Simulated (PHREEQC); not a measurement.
Part of a PHREEQC output (ion-association model, wateq4f.dat) (species under 1e-09 mol/kgw left out):

```
Initial solution 1.

-----------------------------Solution composition------------------------------

	Elements           Molality       Moles

	B                 4.000e-04   4.000e-04
	C(4)              5.378e-04   5.378e-04  Equilibrium with CO2(g)
	Cl                3.000e-04   3.000e-04
	F                 1.600e-03   1.600e-03
	K                 1.600e-03   1.600e-03
	Na                5.000e-04   5.000e-04
	P                 1.600e-03   1.600e-03

----------------------------Description of solution----------------------------

                                       pH  =   3.218      Charge balance
                                       pe  =   4.000
                        Activity of water  =   1.000
                 Ionic strength (mol/kgw)  =   2.737e-03
                       Mass of water (kg)  =   1.000e+00
                 Total alkalinity (eq/kg)  =  -1.400e-03
                       Total CO2 (mol/kg)  =   5.378e-04
                       Temperature (°C)  =  10.00
                  Electrical balance (eq)  =  -6.245e-14
 Percent error, 100*(Cat-|An|)/(Cat+|An|)  =  -0.00
                               Iterations  =  18
                                  Total H  = 1.110181e+02
                                  Total O  = 5.551484e+01

----------------------------Distribution of species----------------------------

                                               Log       Log       Log    mole V
   Species          Molality    Activity  Molality  Activity     Gamma  cm³/mol

   H+              6.369e-04   6.047e-04    -3.196    -3.218    -0.023      0.00
   H2O             5.551e+01   9.999e-01     1.744    -0.000     0.000     18.02
B             4.000e-04
   H3BO3           3.770e-04   3.772e-04    -3.424    -3.423     0.000     (0)
   BF4-            1.113e-05   1.051e-05    -4.953    -4.978    -0.025     (0)
   BF2(OH)2-       6.677e-06   6.304e-06    -5.175    -5.200    -0.025     (0)
   BF3OH-          5.115e-06   4.829e-06    -5.291    -5.316    -0.025     (0)
   BF(OH)3-        1.166e-07   1.101e-07    -6.933    -6.958    -0.025     (0)
C(4)          5.378e-04
   CO2             5.375e-04   5.378e-04    -3.270    -3.269     0.000     (0)
   HCO3-           3.233e-07   3.060e-07    -6.490    -6.514    -0.024     (0)
Cl            3.000e-04
   Cl-             3.000e-04   2.835e-04    -3.523    -3.547    -0.025     (0)
F             1.600e-03
   F-              9.157e-04   8.653e-04    -3.038    -3.063    -0.025     (0)
   HF              6.039e-04   6.043e-04    -3.219    -3.219     0.000     (0)
   BF4-            1.113e-05   1.051e-05    -4.953    -4.978    -0.025     (0)
   BF2(OH)2-       6.677e-06   6.304e-06    -5.175    -5.200    -0.025     (0)
   BF3OH-          5.115e-06   4.829e-06    -5.291    -5.316    -0.025     (0)
   HF2-            1.835e-06   1.734e-06    -5.736    -5.761    -0.025     (0)
   H2F2            1.603e-06   1.604e-06    -5.795    -5.795     0.000     (0)
   NaF             2.352e-07   2.354e-07    -6.629    -6.628     0.000     (0)
   BF(OH)3-        1.166e-07   1.101e-07    -6.933    -6.958    -0.025     (0)
K             1.600e-03
   K+              1.600e-03   1.512e-03    -2.796    -2.820    -0.025     (0)
Na            5.000e-04
   Na+             4.998e-04   4.727e-04    -3.301    -3.325    -0.024     (0)
   NaF             2.352e-07   2.354e-07    -6.629    -6.628     0.000     (0)
P             1.600e-03
   H2PO4-          1.496e-03   1.416e-03    -2.825    -2.849    -0.024     (0)
   H3PO4           1.043e-04   1.044e-04    -3.982    -3.981     0.000     (0)
   HPO4-2          1.660e-07   1.330e-07    -6.780    -6.876    -0.096     (0)

------------------------------Saturation indices-------------------------------

  Phase               SI** log IAP   log K(283 K,   1 atm)

  CO2(g)           -2.00     -3.27   -1.27  CO2
  H2(g)           -14.44    -17.52   -3.08  H2
  H2O(g)           -1.92     -0.00    1.92  H2O
  Halite           -8.42     -6.87    1.55  NaCl
  Nahcolite        -9.15     -9.84   -0.69  NaHCO3
  Natron          -18.51    -20.44   -1.92  Na2CO3:10H2O
  O2(g)           -59.67    -62.44   -2.77  O2
  Thermonatrite   -20.67    -20.43    0.23  Na2CO3:H2O
  Trona           -30.18    -30.27   -0.10  NaHCO3:Na2CO3:2H2O

**For a gas, SI = log10(fugacity). Fugacity = pressure * phi / 1 atm.
  For ideal gases, phi = 1.
```

Task: What share of the B does its main species hold, and what mean charge does dissolved B carry?

Result: H3BO3 holds 94 % of the B; over all its species the charge per B is -0.06.

No solid was allowed to form. H3PO4, which wateq4f.dat lacks, is added to it with the constant of phreeqc.dat. Away from 25 °C the constants follow the database's enthalpies or fits; those with neither stay at their 25 °C values. Real BF4- forms and hydrolyses slowly; the run takes it at equilibrium. Rows of some solids may be left out of the saturation table. The pe isn't typed and stays at its default of 4, so the indices of metals, sulfur and redox gases mean little. Solids whose constants lack an enthalpy keep their 25 °C log K in the table.
